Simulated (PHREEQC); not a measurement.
PHREEQC input (ion-association model, wateq4f.dat):

```
SOLUTION_MASTER_SPECIES
  Tma  Tma+  0  Tma  74.145  # tetramethylammonium, taken as a free cation
SOLUTION_SPECIES
  Tma+ = Tma+
    -log_k 0
    -gamma 4.0 0
  PO4-3 + 3H+ = H3PO4  # constants of phreeqc.dat
    -log_k 21.721
    -delta_h -10.1 kJ
SOLUTION 1
  temp 20
  units mol/kgw
  pH 7 charge
  F 0.206084
  Tma 8.4e-05
  Si 0.011
  N(-3) 0.022
  P 0.0032
  C(4) 1 CO2(g) -2
END
```

Output:

```
Initial solution 1.

-----------------------------Solution composition------------------------------

	Elements           Molality       Moles

	C(4)              3.879e-04   3.879e-04  Equilibrium with CO2(g)
	F                 2.061e-01   2.061e-01
	N(-3)             2.200e-02   2.200e-02
	P                 3.200e-03   3.200e-03
	Si                1.100e-02   1.100e-02
	Tma               8.400e-05   8.400e-05

----------------------------Description of solution----------------------------

                                       pH  =   2.008      Charge balance
                                       pe  =   4.000
                        Activity of water  =   0.997
                 Ionic strength (mol/kgw)  =   4.452e-02
                       Mass of water (kg)  =   1.000e+00
                 Total alkalinity (eq/kg)  =  -1.872e-01
                       Total CO2 (mol/kg)  =   3.879e-04
                       Temperature (°C)  =  20.00
                  Electrical balance (eq)  =  -1.801e-17
 Percent error, 100*(Cat-|An|)/(Cat+|An|)  =  -0.00
                               Iterations  =  15
                                  Total H  = 1.112500e+02
                                  Total O  = 5.551979e+01

----------------------------Distribution of species----------------------------

                                               Log       Log       Log    mole V
   Species          Molality    Activity  Molality  Activity     Gamma  cm³/mol

   H+              1.144e-02   9.828e-03    -1.942    -2.008    -0.066      0.00
   OH-             8.396e-13   6.889e-13   -12.076   -12.162    -0.086     (0)
   H2O             5.551e+01   9.972e-01     1.744    -0.001     0.000     18.05
C(4)          3.879e-04
   CO2             3.879e-04   3.919e-04    -3.411    -3.407     0.004     (0)
   HCO3-           1.974e-08   1.650e-08    -7.705    -7.782    -0.078     (0)
   CO3-2           1.447e-16   7.072e-17   -15.840   -16.150    -0.311     (0)
F             2.061e-01
   HF              8.366e-02   8.452e-02    -1.078    -1.073     0.004     (0)
   H2F2            2.202e-02   2.225e-02    -1.657    -1.653     0.004     (0)
   SiF6-2          1.100e-02   5.299e-03    -1.959    -2.276    -0.317     (0)
   F-              7.639e-03   6.268e-03    -2.117    -2.203    -0.086     (0)
   HF2-            2.376e-03   1.949e-03    -2.624    -2.710    -0.086     (0)
H(0)          1.424e-15
   H2              7.120e-16   7.194e-16   -15.148   -15.143     0.004     (0)
N(-3)         2.200e-02
   NH4+            2.200e-02   1.824e-02    -1.658    -1.739    -0.081     (0)
   NH3             7.383e-10   7.383e-10    -9.132    -9.132     0.000     (0)
O(0)          0.000e+00
   O2              0.000e+00   0.000e+00   -63.742   -63.737     0.004     (0)
P             3.200e-03
   H3PO4           1.696e-03   1.713e-03    -2.771    -2.766     0.004     (0)
   H2PO4-          1.504e-03   1.258e-03    -2.823    -2.900    -0.078     (0)
   HPO4-2          1.603e-08   7.723e-09    -7.795    -8.112    -0.317     (0)
   PO4-3           1.655e-18   3.200e-19   -17.781   -18.495    -0.714     (0)
Si            1.100e-02
   SiF6-2          1.100e-02   5.299e-03    -1.959    -2.276    -0.317     (0)
   H4SiO4          3.792e-12   3.831e-12   -11.421   -11.417     0.004     (0)
   H3SiO4-         5.822e-20   4.802e-20   -19.235   -19.319    -0.084     (0)
   H2SiO4-2        4.861e-31   2.377e-31   -30.313   -30.624    -0.311     (0)
Tma           8.400e-05
   Tma+            8.400e-05   6.929e-05    -4.076    -4.159    -0.084     (0)

------------------------------Saturation indices-------------------------------

  Phase               SI** log IAP   log K(293 K,   1 atm)

  Chalcedony       -7.80    -11.41   -3.61  SiO2
  CO2(g)           -2.00     -3.41   -1.41  CO2
  Cristobalite     -7.76    -11.41   -3.66  SiO2
  H2(g)           -12.02    -15.14   -3.13  H2
  H2O(g)           -1.64     -0.00    1.64  H2O
  NH3(g)          -11.00     -9.13    1.87  NH3
  O2(g)           -60.88    -63.74   -2.85  O2
  Quartz           -7.36    -11.41   -4.06  SiO2
  Silicagel        -8.34    -11.41   -3.07  SiO2
  SiO2(a)          -8.66    -11.41   -2.75  SiO2

**For a gas, SI = log10(fugacity). Fugacity = pressure * phi / 1 atm.
  For ideal gases, phi = 1.
```

Precipitation was switched off in this run. (CH3)4N+ isn't in the database: it is added as a free cation with an ion size of 4 Å. wateq4f.dat counts part of the HF as a dimer, H2F2, which phreeqc.dat doesn't know; its constant is uncertain. H3PO4, which wateq4f.dat lacks, is added to it with the constant of phreeqc.dat. SiF6-2 is the database's only silicon fluoride. Rows of some solids may be left out of the saturation table. The pe isn't typed and stays at its default of 4, so the indices of metals, sulfur and redox gases mean little.
